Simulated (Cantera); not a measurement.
Mixture: C2H4 : O2 : N2 = 1 : 2 : 7.52 (molar parts), at 18800 Torr, adiabatic and at constant volume. Ignition delay is the time to a rise of 400 K.

Computed with Cantera and GRI-Mech 3.0 (53 species, 325 reactions). GRI-Mech 3.0 was tuned for natural gas; its chemistry of ethylene as a main component is partial and can be far from experiment. The pressure lies above the range GRI-Mech 3.0 was tuned for (to about 10 atm).

### Question
Predict: delay at 1300 K; delay at 1500 K; delay at 1700 K; delay at 1900 K; apparent activation energy between 1800 and 2000 K.

### Answer
| Property | Value |
|---|---|
| delay at 1300 K | 0.115 ms |
| delay at 1500 K | 3.93 µs |
| delay at 1700 K | 0.849 µs |
| delay at 1900 K | 0.404 µs |
| apparent activation energy between 1800 and 2000 K | 89 kJ/mol |
